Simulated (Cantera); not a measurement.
Input (Python, Cantera) and output of one run.

```python
import numpy as np
import cantera as ct

gas_names = """
    Fe FeO Fe(OH)2 H HO2 H2 H2O H2O2 O OH O2 O3
""".split()
cond_names = """
    Fe(a) Fe(c) Fe(d) Fe(L) FeO(s) FeO(L) Fe(OH)2(s) Fe(OH)3(s) Fe2O3(s) Fe3O4(s) H2O(s) H2O(L)
""".split()


# ... load() reads the species with a 1 bar reference pressure and builds the phases ...
atoms = {
    'Fe3O4': {'Fe': 3, 'O': 4},
    'H2': {'H': 2},
}
top_T = {'Fe2O3(s)': 1830, 'Fe3O4(s)': 1870}  # K; cautious upper limits of use, not melting points


# ... equilibrate(T, P, feed) seeds the gas with the atoms and calls Mixture.equilibrate('TP', solver="vcs", rtol=1e-11, max_steps=5000) ...
results = []
P = 24  # Pa
for T in [1425, 1500, 1575, 1650, 1725, 1800, 1875, 1950, 2025, 2100, 2175]:
    for m in [0.38, 0.61, 0.99, 1.6, 2.6, 4.2, 6.8, 11, 18, 29, 47, 75, 120]:
        feed = {'Fe3O4': 1, 'H2': m}  # mol
        mix = equilibrate(T, P, feed)
        results.append((T, P, feed, dict(zip(mix.species_names, mix.species_moles))))

for T, P, feed, n in results:
    print(f"{T:7g} {feed['H2']:10.4g}  " + (" + ".join(c for c in cond_names if n.get(c, 0) > 1e-12) or "gas only"))
```

It prints:

```
   1425       0.38  FeO(s) + Fe3O4(s)
   1425       0.61  FeO(s) + Fe3O4(s)
   1425       0.99  FeO(s) + Fe3O4(s)
   1425        1.6  FeO(s)
   1425        2.6  FeO(s)
   1425        4.2  Fe(c) + FeO(s)
   1425        6.8  Fe(c) + FeO(s)
   1425         11  Fe(c) + FeO(s)
   1425         18  Fe(c)
   1425         29  Fe(c)
   1425         47  Fe(c)
   1425         75  Fe(c)
   1425        120  Fe(c)
   1500       0.38  FeO(s) + Fe3O4(s)
   1500       0.61  FeO(s) + Fe3O4(s)
   1500       0.99  FeO(s) + Fe3O4(s)
   1500        1.6  FeO(s)
   1500        2.6  FeO(s)
   1500        4.2  Fe(c) + FeO(s)
   1500        6.8  Fe(c) + FeO(s)
   1500         11  Fe(c) + FeO(s)
   1500         18  Fe(c)
   1500         29  Fe(c)
   1500         47  Fe(c)
   1500         75  Fe(c)
   1500        120  Fe(c)
   1575       0.38  FeO(s) + Fe3O4(s)
   1575       0.61  FeO(s) + Fe3O4(s)
   1575       0.99  FeO(s) + Fe3O4(s)
   1575        1.6  FeO(s)
   1575        2.6  FeO(s)
   1575        4.2  Fe(c) + FeO(s)
   1575        6.8  Fe(c) + FeO(s)
   1575         11  Fe(c) + FeO(s)
   1575         18  Fe(c)
   1575         29  Fe(c)
   1575         47  Fe(c)
   1575         75  Fe(c)
   1575        120  Fe(c)
   1650       0.38  FeO(L) + Fe3O4(s)
   1650       0.61  FeO(L) + Fe3O4(s)
   1650       0.99  FeO(L) + Fe3O4(s)
   1650        1.6  FeO(L)
   1650        2.6  FeO(L)
   1650        4.2  Fe(c) + FeO(L)
   1650        6.8  Fe(c) + FeO(L)
   1650         11  Fe(c) + FeO(L)
   1650         18  Fe(c)
   1650         29  Fe(c)
   1650         47  Fe(c)
   1650         75  Fe(c)
   1650        120  Fe(c)
   1725       0.38  FeO(L) + Fe3O4(s)
   1725       0.61  FeO(L) + Fe3O4(s)
   1725       0.99  FeO(L)
   1725        1.6  FeO(L)
   1725        2.6  FeO(L)
   1725        4.2  Fe(d) + FeO(L)
   1725        6.8  Fe(d) + FeO(L)
   1725         11  Fe(d) + FeO(L)
   1725         18  Fe(d)
   1725         29  Fe(d)
   1725         47  Fe(d)
   1725         75  gas only
   1725        120  gas only
   1800       0.38  FeO(L) + Fe3O4(s)
   1800       0.61  FeO(L) + Fe3O4(s)
   1800       0.99  FeO(L)
   1800        1.6  FeO(L)
   1800        2.6  FeO(L)
   1800        4.2  FeO(L)
   1800        6.8  Fe(d) + FeO(L)
   1800         11  Fe(d) + FeO(L)
   1800         18  Fe(d)
   1800         29  gas only
   1800         47  gas only
   1800         75  gas only
   1800        120  gas only
   1875       0.38  FeO(L)
   1875       0.61  FeO(L)
   1875       0.99  FeO(L)
   1875        1.6  FeO(L)
   1875        2.6  FeO(L)
   1875        4.2  FeO(L)
   1875        6.8  FeO(L)
   1875         11  gas only
   1875         18  gas only
   1875         29  gas only
   1875         47  gas only
   1875         75  gas only
   1875        120  gas only
   1950       0.38  FeO(L)
   1950       0.61  FeO(L)
   1950       0.99  FeO(L)
   1950        1.6  FeO(L)
   1950        2.6  FeO(L)
   1950        4.2  FeO(L)
   1950        6.8  FeO(L)
   1950         11  gas only
   1950         18  gas only
   1950         29  gas only
   1950         47  gas only
   1950         75  gas only
   1950        120  gas only
   2025       0.38  FeO(L)
   2025       0.61  FeO(L)
   2025       0.99  FeO(L)
   2025        1.6  FeO(L)
   2025        2.6  FeO(L)
   2025        4.2  FeO(L)
   2025        6.8  gas only
   2025         11  gas only
   2025         18  gas only
   2025         29  gas only
   2025         47  gas only
   2025         75  gas only
   2025        120  gas only
   2100       0.38  FeO(L)
   2100       0.61  FeO(L)
   2100       0.99  FeO(L)
   2100        1.6  FeO(L)
   2100        2.6  FeO(L)
   2100        4.2  gas only
   2100        6.8  gas only
   2100         11  gas only
   2100         18  gas only
   2100         29  gas only
   2100         47  gas only
   2100         75  gas only
   2100        120  gas only
   2175       0.38  gas only
   2175       0.61  gas only
   2175       0.99  gas only
   2175        1.6  gas only
   2175        2.6  gas only
   2175        4.2  gas only
   2175        6.8  gas only
   2175         11  gas only
   2175         18  gas only
   2175         29  gas only
   2175         47  gas only
   2175         75  gas only
   2175        120  gas only
```

Method: chemical equilibrium by Gibbs-energy minimisation in Cantera with the NASA 1993 tables (ideal gas, pure condensed phases). Mutual solubility and eutectic melting of coexisting phases are not modelled. The tables' stoichiometric FeO is somewhat more stable than real wüstite, so its field is too wide. FeO: taken at fixed stoichiometry.
